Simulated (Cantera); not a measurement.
**Dilute partial oxidation**

A perfectly stirred reactor is fed with C2H4 : O2 : N2 = 0.006 : 0.0089 : 1 (molar parts), equivalence ratio 2.0, at 9.87 atm; it is held at 1425 K, and followed from long to short residence time.

Cantera simulation using GRI-Mech 3.0 (53 species, 325 reactions); the numbers are that mechanism's predictions, not measurements. GRI-Mech 3.0 was tuned for natural gas; its chemistry of ethylene as a main component is partial and can be far from experiment.

| τ (s) | x C2H4 | x O2 | x CH2CO | x HCO | x H |
|---|---|---|---|---|---|
| 8.7 | 4.58e-5 | 4.93e-5 | 2.08e-6 | 4.08e-11 | 2.74e-7 |
| 3.7 | 5.94e-5 | 7.95e-5 | 3.87e-6 | 6.48e-11 | 3.81e-7 |
| 1.6 | 7.85e-5 | 0.000120 | 6.66e-6 | 1.12e-10 | 5.54e-7 |
| 0.65 | 0.000108 | 0.000180 | 1.10e-5 | 2.14e-10 | 8.52e-7 |
| 0.28 | 0.000146 | 0.000257 | 1.63e-5 | 4.17e-10 | 1.29e-6 |
| 0.12 | 0.000198 | 0.000363 | 2.27e-5 | 8.53e-10 | 1.99e-6 |
| 0.049 | 0.000274 | 0.000518 | 3.08e-5 | 1.91e-9 | 3.14e-6 |
| 0.021 | 0.000374 | 0.000725 | 4.06e-5 | 4.23e-9 | 4.80e-6 |
| 0.0088 | 0.000516 | 0.00102 | 5.49e-5 | 9.86e-9 | 7.30e-6 |
| 0.0037 | 0.000712 | 0.00145 | 7.68e-5 | 2.33e-8 | 1.08e-5 |
| 0.0016 | 0.000973 | 0.00202 | 0.000110 | 5.32e-8 | 1.53e-5 |
x: mole fraction; the columns are a selection and need not sum to one.
